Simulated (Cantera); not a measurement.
A Cantera script and what it prints.

```python
import numpy as np
import cantera as ct

gas_names = """
    C CH CH2 CH3 CH2OH CH3O CH4 CH3OH CN CO CO2 COOH C2 C2H CHCO,ketyl C2H2,acetylene C2H2,vinylidene
    CH2CO,ketene C2H3,vinyl CH3CN CH3CO,acetyl C2H4 C2H4O,ethylen CH3CHO,ethanal CH3COOH (HCOOH)2 C2H5
    C2H6 CH3OCH3 C2H5OH CCN CNC C2N2 C2O C3 C3H3,propargyl C3H4,allene C3H4,propyne C3H4,cyclo-
    C3H5,allyl C3H6,propylene C3H6,cyclo- C3H6O C3H7,n-propyl C3H7,i-propyl C3H8 C3H8O,1propanol
    C3H8O,2propanol C3O2 C4 C4H2 C4H4,1,3-cyclo- C4H6,butadiene C4H6,2-butyne C4H6,cyclo- C4H8,1-butene
    C4H8,cis2-buten C4H8,tr2-butene C4H8,isobutene C4H8,cyclo- (CH3COOH)2 C4H9,n-butyl C4H9,i-butyl
    C4H9,s-butyl C4H9,t-butyl C4H10,isobutane C4H10,n-butane C4N2 C5 C5H6,1,3cyclo- C5H8,cyclo-
    C5H10,1-pentene C5H10,cyclo- C5H11,pentyl C5H11,t-pentyl C5H12,n-pentane C5H12,i-pentane
    CH3C(CH3)2CH3 C6H2 C6H5,phenyl C6H5O,phenoxy C6H6 C6H5OH,phenol C6H10,cyclo- C6H12,1-hexene
    C6H12,cyclo- C6H13,n-hexyl C7H7,benzyl C7H8 C7H8O,cresol C7H14,1-heptene C7H15,n-heptyl
    C7H16,n-heptane C8H8,styrene C8H10,ethylbenz C8H16,1-octene C8H17,n-octyl C8H18,isooctane
    C8H18,n-octane C9H19,n-nonyl C10H8,naphthale C10H21,n-decyl C12H9,o-bipheny C12H10,bipheny H HCN HCO
    HCCN HNC HNCO HNO HNO2 HNO3 HO2 H2 HCHO,formaldehy HCOOH H2O H2O2 N NCO NH NH2 NH3 NH2OH NO NO2 NO3
    N2 N2H2 N2H4 N2O O OH O2 O3 Ti TiO TiO2
""".split()
cond_names = """
    C(gr) C6H6(L) C7H8(L) C8H18(L),n-octa H2O(s) H2O(L) Ti(a) Ti(b) Ti(L) TiC(s) TiC(L) TiN(s) TiN(L)
    TiO(a) TiO(b) TiO(L) TiO2(ru) TiO2(L) Ti2O3(a) Ti2O3(b) Ti2O3(L) Ti3O5(a) Ti3O5(b) Ti3O5(L) Ti4O7(s)
    Ti4O7(L)
""".split()


def load(file, names, dense=False):
    # The tables refer to 1 bar. Condensed volumes are neglected.
    table = {s.name: s for s in ct.Species.list_from_file(file)}
    out = []
    for n in names:
        d = dict(table[n].input_data)
        d["thermo"] = dict(d["thermo"], **{"reference-pressure": 1e5})
        if dense:
            d["equation-of-state"] = {"model": "constant-volume", "density": "1e6 g/cm^3"}
        out.append(ct.Species.from_dict(d))
    return out


gas = ct.Solution(thermo="ideal-gas", species=load("nasa_gas.yaml", gas_names))
cond = {s.name: ct.Solution(thermo="fixed-stoichiometry", species=[s], name=s.name)
        for s in load("nasa_condensed.yaml", cond_names, dense=True)}
atoms = {
    'Ti(OiPr)4': {'Ti': 1, 'C': 12, 'H': 28, 'O': 4},
    'C3H8': {'C': 3, 'H': 8},
    'NH3': {'N': 1, 'H': 3},
}
top_T = {'C(gr)': 4500}  # K; cautious upper limits of use, not melting points


def equilibrate(T, P, feed):
    n = {}
    for name, mol in feed.items():
        for a, k in atoms[name].items():
            n[a] = n.get(a, 0.0) + k * mol
    gas.TPX = T, P, n
    mass = sum(n.values()) * gas.mean_molecular_weight
    gas.equilibrate("TP")
    valid = [c for c in cond.values() if c.min_temp <= T <= top_T.get(c.name, c.max_temp)]
    mix = ct.Mixture([(gas, mass / gas.mean_molecular_weight)] + [(c, 0.0) for c in valid])
    mix.T, mix.P = T, P
    mix.equilibrate("TP", solver="vcs", rtol=1e-11, max_steps=5000)
    return mix


results = []
feed = {'Ti(OiPr)4': 1, 'C3H8': 0.18, 'NH3': 0.78}  # mol
P = 13332.2  # Pa
for T in [1248, 1348, 1448, 1548, 1648, 1748, 1848, 1948]:
    mix = equilibrate(T, P, feed)
    results.append((T, P, feed, dict(zip(mix.species_names, mix.species_moles))))

top = {s: max(r[3][s] / sum(r[3][g] for g in gas_names) for r in results) for s in gas_names}
cols = sorted((s for s in top if top[s] > 0.0001), key=lambda s: -top[s])[:7]
seen = [c for c in cond_names if any(r[3].get(c, 0) > 1e-12 for r in results)]
print("log10 of partial pressures in bar; condensed amounts in mol")
print(f"{'T/K':>10s}" + "".join(f"{s[:9]:>10s}" for s in cols + seen))
for T, P, feed, n in results:
    ng = sum(n[g] for g in gas_names)
    print(f"{T:10.4g}" + "".join(f"{np.log10(max(n[s] / ng * P / 1e5, 1e-99)):10.3f}" for s in cols)
          + "".join(f"{n.get(c, 0):10.4g}" for c in seen))
```

It prints:

```
log10 of partial pressures in bar; condensed amounts in mol
       T/K        H2        CO        N2         H       HCN       CH4 C2H2,acet     C(gr)    TiC(s)    TiN(s)  Ti3O5(b)
      1248    -0.944    -1.777    -2.553    -6.803    -5.655    -3.842    -7.558     10.19         0         0    0.3333
      1348    -0.967    -1.604    -3.261    -6.119    -5.609    -4.169    -6.887     8.692    0.1787    0.6182   0.06769
      1448    -0.981    -1.580    -2.592    -5.526    -4.928    -4.439    -6.304     7.534         1         0         0
      1548    -0.981    -1.580    -2.593    -5.002    -4.621    -4.650    -5.786     7.533         1         0         0
      1648    -0.981    -1.580    -2.595    -4.541    -4.352    -4.836    -5.331      7.53         1         0         0
      1748    -0.982    -1.580    -2.598    -4.132    -4.115    -5.000    -4.929     7.523         1         0         0
      1848    -0.982    -1.580    -2.602    -3.767    -3.905    -5.145    -4.571     7.511         1         0         0
      1948    -0.983    -1.581    -2.609    -3.438    -3.719    -5.277    -4.252     7.491         1         0         0
```

Cantera equilibrium calculation (NASA polynomials, part measured and part estimated; ideal gas, pure solids and liquids). The feed counts by its element totals alone. Mutual solubility and eutectic melting of coexisting phases are not modelled. TiN, TiC: taken at fixed stoichiometry. Condensed phases not in the tables: solid solutions among these carbides, nitrides and lower oxides.
